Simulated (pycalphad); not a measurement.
Source of the numbers: pycalphad with the COST 507 light-alloy database (1999); pressure 1 atm. The database dates from 1999; later assessments differ in places, in temperatures and in the compounds included. Kinetics are ignored, which matters at the lower temperatures.

# Ti-8.442Si (wt.%): equilibrium cooling sequence

```
T (K)      phases above     phases below
------  ---------------  ---------------
1635.8           liquid  liquid + SI3TI5
1613.0  liquid + SI3TI5     bcc + SI3TI5
1443.2     bcc + SI3TI5      bcc + SITI3
1139.4      bcc + SITI3      hcp + SITI3
```

Changes were sought between steps of 40 K, so a narrower field can be missed.

Database names, with the compositions (at.%) that they take in these runs: SI3TI5: Ti 64 Si 36; SITI3: Ti 75 Si 25.
